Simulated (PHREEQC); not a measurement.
Part of a PHREEQC output (ion-association model, wateq4f.dat) (species under 1e-09 mol/kgw left out):

```
Initial solution 1.

-----------------------------Solution composition------------------------------

	Elements           Molality       Moles

	Cd                8.000e-02   8.000e-02
	Cl                1.600e-01   1.600e-01

----------------------------Description of solution----------------------------

                                       pH  =   5.427      Charge balance
                                       pe  =   4.000
                        Activity of water  =   0.997
                 Ionic strength (mol/kgw)  =   1.037e-01
                       Mass of water (kg)  =   1.000e+00
                 Total alkalinity (eq/kg)  =   2.312e-16
                       Temperature (°C)  =  25.00
                  Electrical balance (eq)  =   5.285e-14
 Percent error, 100*(Cat-|An|)/(Cat+|An|)  =   0.00
                               Iterations  =   9
                                  Total H  = 1.110124e+02
                                  Total O  = 5.550622e+01

----------------------------Distribution of species----------------------------

                                               Log       Log       Log    mole V
   Species          Molality    Activity  Molality  Activity     Gamma  cm³/mol

   H+              4.536e-06   3.737e-06    -5.343    -5.427    -0.084      0.00
   OH-             3.520e-09   2.671e-09    -8.453    -8.573    -0.120     (0)
   H2O             5.551e+01   9.972e-01     1.744    -0.001     0.000     18.07
Cd            8.000e-02
   CdCl+           5.136e-02   4.002e-02    -1.289    -1.398    -0.108     (0)
   Cd+2            1.743e-02   6.425e-03    -1.759    -2.192    -0.433     (0)
   CdCl2           1.063e-02   1.088e-02    -1.974    -1.963     0.010     (0)
   CdCl3-          5.749e-04   4.479e-04    -3.240    -3.349    -0.108     (0)
   CdOHCl          4.307e-06   4.411e-06    -5.366    -5.355     0.010     (0)
   CdOH+           1.830e-07   1.426e-07    -6.738    -6.846    -0.108     (0)
   Cd2OH+3         4.238e-08   4.487e-09    -7.373    -8.348    -0.975     (0)
Cl            1.600e-01
   Cl-             8.565e-02   6.523e-02    -1.067    -1.186    -0.118     (0)
   CdCl+           5.136e-02   4.002e-02    -1.289    -1.398    -0.108     (0)
   CdCl2           1.063e-02   1.088e-02    -1.974    -1.963     0.010     (0)
   CdCl3-          5.749e-04   4.479e-04    -3.240    -3.349    -0.108     (0)
   CdOHCl          4.307e-06   4.411e-06    -5.366    -5.355     0.010     (0)

------------------------------Saturation indices-------------------------------

  Phase               SI** log IAP   log K(298 K,   1 atm)

  Cd(gamma)       -23.78    -10.19   13.59  Cd
  Cd(OH)2          -4.99      8.66   13.65  Cd(OH)2
  Cd(OH)2(a)       -5.07      8.66   13.73  Cd(OH)2
  CdCl2            -3.88     -4.56   -0.68  CdCl2
  CdCl2:2.5H2O     -2.63     -4.57   -1.94  CdCl2:2.5H2O
  CdCl2:H2O        -2.85     -4.56   -1.71  CdCl2:H2O
  CdMetal         -23.68    -10.19   13.49  Cd
  CdOHCl           -1.47      2.05    3.52  CdOHCl
  H2(g)           -18.85    -22.00   -3.15  H2
  H2O(g)           -1.51     -0.00    1.51  H2O
  Monteponite      -5.11      8.66   13.77  CdO
  O2(g)           -45.48    -48.37   -2.89  O2

**For a gas, SI = log10(fugacity). Fugacity = pressure * phi / 1 atm.
  For ideal gases, phi = 1.
```

Problem. What share of the Cl does its main species hold, and what mean charge does dissolved Cl carry?

Solution. Cl- holds 54 % of the Cl; over all its species the charge per Cl is -0.22.

Precipitation was switched off in this run. Rows of some solids may be left out of the saturation table. The pe isn't typed and stays at its default of 4, so the indices of metals, sulfur and redox gases mean little.
